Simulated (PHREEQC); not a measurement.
PHREEQC input (Pitzer model, pitzer.dat):

```
SOLUTION 1
  temp 20
  units mol/kgw
  pH 7 charge
  K 2.2
  S(6) 0.75
  Na 1.5
END
```

Output (species under 1e-08 mol/kgw left out):

```
Initial solution 1.

-----------------------------Solution composition------------------------------

	Elements           Molality       Moles

	K                 2.200e+00   2.200e+00
	Na                1.500e+00   1.500e+00
	S(6)              7.500e-01   7.500e-01

----------------------------Description of solution----------------------------

                                       pH  =  14.589      Charge balance
                                       pe  =   4.000
    Specific Conductance (µS/cm,  20°C)  = 248153
                        Density (g/cm³)  =   1.16981
                               Volume (L)  =   1.05143
                        Activity of water  =   0.892
                 Ionic strength (mol/kgw)  =   4.450e+00
                       Mass of water (kg)  =   1.000e+00
                 Total alkalinity (eq/kg)  =   2.200e+00
                       Temperature (°C)  =  20.00
                  Electrical balance (eq)  =  -5.816e-10
 Percent error, 100*(Cat-|An|)/(Cat+|An|)  =  -0.00
                               Iterations  =  16
                         Gamma iterations  =   5
                      Osmotic coefficient  =   0.95250
                         Density of water  =   0.99820
                                  Total H  = 1.132124e+02
                                  Total O  = 6.070622e+01

----------------------------Distribution of species----------------------------

                                                    MacInnes  MacInnes
                                MacInnes       Log       Log       Log    mole V
   Species          Molality    Activity  Molality  Activity     Gamma  cm³/mol

   OH-             2.200e+00   2.372e+00     0.342     0.375     0.033      2.39
   H2O             5.551e+01   8.922e-01     1.744    -0.050     0.000     18.05
K             2.200e+00
   K+              2.200e+00   1.207e+00     0.342     0.082    -0.261     11.39
Na            1.500e+00
   Na+             1.500e+00   6.956e-01     0.176    -0.158    -0.334      0.75
S(6)          7.500e-01
   SO4-2           7.500e-01   1.835e-02    -0.125    -1.736    -1.611     24.23

------------------------------Saturation indices-------------------------------

  Phase               SI** log IAP   log K(293 K,   1 atm)

  Arcanite          0.38     -1.57   -1.95  K2SO4
  Glaserite         0.49     -3.39   -3.88  NaK3(SO4)2
  H2O(g)           -1.68     -0.05    1.63  H2O
  Mirabilite       -1.08     -2.55   -1.46  Na2SO4:10H2O
  Misenite        -88.23    -99.04  -10.81  K8H6(SO4)7
  Thenardite       -1.78     -2.05   -0.28  Na2SO4

**For a gas, SI = log10(fugacity). Fugacity = pressure * phi / 1 atm.
  For ideal gases, phi = 1.
```

Precipitation was switched off in this run. Saturation is exceeded, for instance for Arcanite, Glaserite; the values hold only as long as no solid forms. Species that the database lacks are ignored. In brines, pH and single-ion activities rest on the MacInnes convention. Rows of some solids may be left out of the saturation table. The pe isn't typed and stays at its default of 4, so the indices of metals, sulfur and redox gases mean little.
